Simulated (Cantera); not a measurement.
Charge: 1 mol C6H6, 0.32 mol CO2, 1.6 mol H2, at 0.133 bar.

Method: chemical equilibrium by Gibbs-energy minimisation in Cantera with the NASA 1993 tables (ideal gas, pure condensed phases). Candidate condensed phases: C, C6H6, C7H8, C8H18, H2O; 110 gas species. Rates play no part. All values below are at 1952 °C.

Base state: H2 0.860, CO 0.121, H 0.0164, C2H2 (acetylene) 0.00252, CH4 2.46e-5 (mole fractions); condensed: C(graphite).

Q: What changes in the equilibrium state with this change: C6H6 replaced by acetone?

A: 
```csv
species,before,after
H2,0.860,0.722
CO,0.121,0.261
H,0.0164,0.0151
CH4,2.46e-5,1.73e-5
C2H2 (acetylene),0.00252,0.00212
"C(graphite), mol",5.65,1.65
```
The feed counts by its element totals alone.
